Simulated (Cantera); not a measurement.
Feed: 1 mol C2H4, 0.89 mol O2, 0.33 mol N2, at 2775 °C and 0.0730 bar.

Equilibrium computed with Cantera from the NASA thermochemical tables; the gas is ideal and each condensed phase is pure. Candidate condensed phases: C, C6H6, C7H8, C8H18, H2O; 136 gas species. Equilibrium is a limit: real reactors are often held back by kinetics, nucleation or transport.

Q: What is the equilibrium state?

A: 
```json
{
 "x(CO)": "0.361",
 "x(H)": "0.322",
 "x(H2)": "0.228",
 "x(N2)": "0.0564",
 "x(HCN)": "0.0156",
 "x(C2H2 (acetylene))": "0.00651",
 "x(HNC)": "0.00305",
 "x(CN)": "0.00238",
 "x(C3)": "0.00179",
 "gas_amount": "4.929 mol",
 "log10 activity of C(graphite) (absent)": "-0.20"
}
```
